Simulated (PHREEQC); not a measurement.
Part of a PHREEQC output (ion-association model, phreeqc.dat) (species under 1e-09 mol/kgw left out):

```
Initial solution 1.

-----------------------------Solution composition------------------------------

	Elements           Molality       Moles

	Fe(2)             1.100e-03   1.100e-03
	S(6)              1.100e-03   1.100e-03

----------------------------Description of solution----------------------------

                                       pH  =   5.886      Charge balance
                                       pe  =   4.000
    Specific Conductance (µS/cm,  56°C)  = 415
                        Density (g/cm³)  =   0.98537
                               Volume (L)  =   1.01502
                        Activity of water  =   1.000
                 Ionic strength (mol/kgw)  =   3.786e-03
                       Mass of water (kg)  =   1.000e+00
                 Total alkalinity (eq/kg)  =   2.650e-15
                       Temperature (°C)  =  56.00
                  Electrical balance (eq)  =   3.300e-14
 Percent error, 100*(Cat-|An|)/(Cat+|An|)  =   0.00
                               Iterations  =   5
                                  Total H  = 1.110124e+02
                                  Total O  = 5.551062e+01

----------------------------Distribution of species----------------------------

                                               Log       Log       Log    mole V
   Species          Molality    Activity  Molality  Activity     Gamma  cm³/mol

   H+              1.386e-06   1.300e-06    -5.858    -5.886    -0.028      0.00
   OH-             6.401e-08   5.959e-08    -7.194    -7.225    -0.031     -3.83
   H2O             5.551e+01   1.000e+00     1.744    -0.000     0.000     18.29
Fe(2)         1.100e-03
   Fe+2            9.454e-04   7.195e-04    -3.024    -3.143    -0.119    -20.78
   FeSO4           1.531e-04   1.532e-04    -3.815    -3.815     0.000     -3.51
   FeOH+           1.530e-06   1.427e-06    -5.815    -5.846    -0.030     (0)
   FeHSO4+         1.780e-09   1.659e-09    -8.749    -8.780    -0.031     (0)
S(6)          1.100e-03
   SO4-2           9.467e-04   7.166e-04    -3.024    -3.145    -0.121     16.21
   FeSO4           1.531e-04   1.532e-04    -3.815    -3.815     0.000     -3.51
   HSO4-           2.058e-07   1.918e-07    -6.687    -6.717    -0.031     41.39
   FeHSO4+         1.780e-09   1.659e-09    -8.749    -8.780    -0.031     (0)

------------------------------Saturation indices-------------------------------

  Phase               SI** log IAP   log K(329 K,   1 atm)

  H2(g)           -19.91    -23.04   -3.14  H2
  H2O(g)           -0.79     -0.00    0.79  H2O
  Melanterite      -4.38     -6.29   -1.90  FeSO4:7H2O
  O2(g)           -34.18    -37.23   -3.05  O2

**For a gas, SI = log10(fugacity). Fugacity = pressure * phi / 1 atm.
  For ideal gases, phi = 1.
```

Task: What share of the Fe does its main species hold, and what mean charge does dissolved Fe carry?

Result: Fe+2 holds 86 % of the Fe; over all its species the charge per Fe is 1.72.

Precipitation was switched off in this run. Away from 25 °C the constants follow the database's enthalpies or fits; those with neither stay at their 25 °C values. Rows of some solids may be left out of the saturation table. The pe isn't typed and stays at its default of 4, so the indices of metals, sulfur and redox gases mean little. Solids whose constants lack an enthalpy keep their 25 °C log K in the table.
